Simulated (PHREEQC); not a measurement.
Make-up at 26 °C: 0.0091 mol/kgw Pb(NO3)2, 0.26 mol/kgw CaCl2, 8.5e-05 mol/kgw HCl and 0.05 mol/kgw NaCl. Closed to the air; pH follows from the charge balance.

Model: ion-association model, wateq4f.dat, run in PHREEQC.

No solid was allowed to form.

Problem. Order these Pb species by the share of Pb that they hold, largest first: PbCl2, PbCl+, PbCl4-2, Pb+2, PbCl3-.

Solution. PbCl+ (59 %), PbCl2 (20 %), Pb+2 (9.4 %), PbCl3- (8.4 %), PbCl4-2 (3.1 %)

The pH is 4.20 and the ionic strength 0.838 mol/kgw. Examples of supersaturated solids here: Cotunnite. Others may be too. The ionic strength is past about 0.7 mol/kgw, beyond the range of this activity model, so the values are rough. Complexes and solids missing from the database can't appear.
